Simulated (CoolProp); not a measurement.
A single-stage vapour-compression cycle with isopentane: evaporating at 261.15 K (dew point), condensing at 330.15 K (bubble point), superheat 8 K, subcooling 5 K, compressor efficiency 0.8, no pressure losses. Each further row changes one setting.

Values from CoolProp's reference Helmholtz-energy equation of state, Lemmon 2006. It is a short technical equation, of lower accuracy than the large ones.

```
case                              cooling COP  pressure ratio  discharge temperature (K)  refrigerating effect (kJ/kg)  volumetric capacity (kJ/m³)
--------------------------------  -----------  --------------  -------------------------  ----------------------------  ---------------------------
as stated                                2.31            12.6                      336.6                           240                          156
evaporating temperature 266.15 K          ___             ___                        ___                           247                          ___
condensing temperature 325.15 K          2.57             ___                        ___                           252                          164
subcooling 10 K                           ___            12.6                      336.6                           252                          164
superheat 18 K                           2.36            12.6                      346.7                           255                          160
compressor efficiency 0.7                2.02            12.6                      344.3                           240                          156
```

**Question.** Fill in the missing entries.

**Answer.** 
- evaporating temperature 266.15 K, cooling COP: 2.60
- evaporating temperature 266.15 K, pressure ratio: 9.94
- evaporating temperature 266.15 K, discharge temperature (K): 335.7
- evaporating temperature 266.15 K, volumetric capacity (kJ/m³): 201
- condensing temperature 325.15 K, pressure ratio: 10.9
- condensing temperature 325.15 K, discharge temperature (K): 332.6
- subcooling 10 K, cooling COP: 2.42
